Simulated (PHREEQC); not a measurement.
Predominance of Mn at 25 °C: total Mn 2e-05 mol/kgw, in an inert sodium salt; pH is set by adding NaOH or an inert acid, and the ionic strength runs from 0.0012 to 0.53 mol/kgw over the map. No CO2 enters from the air. The second axis is log10 of total C(4) in mol/kgw; Mn is present as Mn(2), closed to oxygen. Solids allowed: Rhodochrosite, Pyrochroite. Others were left out.  Each point names the form that holds most of the Mn.

Equilibrium calculation in PHREEQC: ion-association model, wateq4f.dat.

```
log total C(4) | pH from 1 to 13 in steps of 0.75
    -1 | a  a  a  a  a  a  a  d  b  b  b  b  b  b  b  c  c
 -1.33 | a  a  a  a  a  a  a  a  b  b  b  b  b  b  b  c  c
 -1.67 | a  a  a  a  a  a  a  a  b  b  b  b  b  b  b  c  c
    -2 | a  a  a  a  a  a  a  a  b  b  b  b  b  b  b  c  c
 -2.33 | a  a  a  a  a  a  a  a  b  b  b  b  b  b  b  c  c
 -2.67 | a  a  a  a  a  a  a  a  a  b  b  b  b  b  b  c  c
    -3 | a  a  a  a  a  a  a  a  a  b  b  b  b  b  b  c  c
 -3.33 | a  a  a  a  a  a  a  a  a  b  b  b  b  b  c  c  c
 -3.67 | a  a  a  a  a  a  a  a  a  a  b  b  b  b  c  c  c
    -4 | a  a  a  a  a  a  a  a  a  a  b  b  b  b  c  c  c
 -4.33 | a  a  a  a  a  a  a  a  a  a  a  b  b  b  c  c  c
 -4.67 | a  a  a  a  a  a  a  a  a  a  a  a  b  c  c  c  c
    -5 | a  a  a  a  a  a  a  a  a  a  a  a  a  c  c  c  c
```

Key: a = Mn+2, b = Rhodochrosite (solid), c = Pyrochroite (solid), d = MnHCO3+.

Phases and species missing from the database can't appear, and slow reactions may keep a real system off this map.
